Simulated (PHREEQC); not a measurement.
Make-up at 50 °C: 0.0073 mol HF, 0.16 mol NH4F, 0.009 mol (NH4)2SiF6 and 0.0026 mol H3PO4 per kg of water. It is in equilibrium with CO2 at log p = -3.5 (atm). Otherwise closed; pH follows from the charge balance.

Computed with PHREEQC (ion-association model, phreeqc.dat).

Precipitation was switched off in this run.

Problem. Order these F species by the share of F that they hold, largest first: HF2-, F-, HF, SiF6-2.

Solution. F- (69 %), SiF6-2 (24 %), HF2- (3.6 %), HF (2.7 %)

The pH is 4.62 and the ionic strength 0.187 mol/kgw. Away from 25 °C the constants follow the database's enthalpies or fits; those with neither stay at their 25 °C values. SiF6-2 is the database's only silicon fluoride.
